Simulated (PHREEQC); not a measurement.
Predominance of Cd at 25 °C: total Cd 9e-06 mol/kgw, in an inert sodium salt; pH is set by adding NaOH or an inert acid, and the ionic strength runs from 0.0011 to 0.53 mol/kgw over the map. No CO2 enters from the air. The second axis is log10 of total C(4) in mol/kgw; Cd is present as Cd, under 0.21 atm of O2. Solids allowed: Cd(OH)2, Otavite. Others were left out.  Each point names the form that holds most of the Cd.

Model: ion-association model, wateq4f.dat, run in PHREEQC.

```
log total C(4) | pH from 1 to 13 in steps of 0.75
    -1 | a  a  a  a  a  a  a  b  b  b  b  b  b  b  b  c  c
 -1.42 | a  a  a  a  a  a  a  b  b  b  b  b  b  b  b  c  c
 -1.83 | a  a  a  a  a  a  a  b  b  b  b  b  b  b  b  c  c
 -2.25 | a  a  a  a  a  a  a  a  b  b  b  b  b  b  b  c  c
 -2.67 | a  a  a  a  a  a  a  a  b  b  b  b  b  b  c  c  c
 -3.08 | a  a  a  a  a  a  a  a  b  b  b  b  b  b  c  c  c
  -3.5 | a  a  a  a  a  a  a  a  a  b  b  b  b  b  c  c  c
 -3.92 | a  a  a  a  a  a  a  a  a  b  b  b  b  b  c  c  c
 -4.33 | a  a  a  a  a  a  a  a  a  a  b  b  b  c  c  c  c
 -4.75 | a  a  a  a  a  a  a  a  a  a  a  b  b  c  c  c  c
 -5.17 | a  a  a  a  a  a  a  a  a  a  a  a  c  c  c  c  c
 -5.58 | a  a  a  a  a  a  a  a  a  a  a  a  c  c  c  c  c
    -6 | a  a  a  a  a  a  a  a  a  a  a  a  c  c  c  c  c
```

Key: a = Cd+2, b = Otavite (solid), c = Cd(OH)2 (solid).

Phases and species missing from the database can't appear, and slow reactions may keep a real system off this map.
